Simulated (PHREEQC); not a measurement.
Predominance of Ca at 10 °C: total Ca 1e-05 mol/kgw, in an inert sodium salt; pH is set by adding NaOH or an inert acid, and the ionic strength runs from 0.10 to 0.50 mol/kgw over the map. No CO2 enters from the air. The second axis is log10 of total P in mol/kgw; Ca is present as Ca, under 0.21 atm of O2. Only these solids could form: Portlandite, Hydroxyapatite.  Each point names the form that holds most of the Ca.

Equilibrium calculation in PHREEQC: ion-association model, wateq4f.dat.

```
log total P | pH from 2 to 12 in steps of 0.62
  -1.2 | 1  1  1  1  1  1  1  1  4  4  4  3  3  3  3  3  3
 -1.62 | 1  1  1  1  1  1  1  1  1  1  1  2  2  3  3  3  3
 -2.03 | 1  1  1  1  1  1  1  1  1  1  1  2  2  2  2  3  3
 -2.45 | 1  1  1  1  1  1  1  1  1  1  1  1  2  2  2  2  2
 -2.87 | 1  1  1  1  1  1  1  1  1  1  1  1  2  2  2  2  2
 -3.28 | 1  1  1  1  1  1  1  1  1  1  1  1  2  2  2  2  2
  -3.7 | 1  1  1  1  1  1  1  1  1  1  1  1  1  2  2  2  2
 -4.12 | 1  1  1  1  1  1  1  1  1  1  1  1  1  2  2  2  2
 -4.53 | 1  1  1  1  1  1  1  1  1  1  1  1  1  1  2  2  2
 -4.95 | 1  1  1  1  1  1  1  1  1  1  1  1  1  1  1  2  2
 -5.37 | 1  1  1  1  1  1  1  1  1  1  1  1  1  1  1  1  2
 -5.78 | 1  1  1  1  1  1  1  1  1  1  1  1  1  1  1  1  1
  -6.2 | 1  1  1  1  1  1  1  1  1  1  1  1  1  1  1  1  1
```

Key: 1 = Ca+2, 2 = Hydroxyapatite (solid), 3 = CaPO4-, 4 = CaHPO4 (aq).

Phases and species missing from the database can't appear, and slow reactions may keep a real system off this map. H3PO4, which wateq4f.dat lacks, is added to it with the constant of phreeqc.dat. Constants without temperature data keep their 25 °C values here.
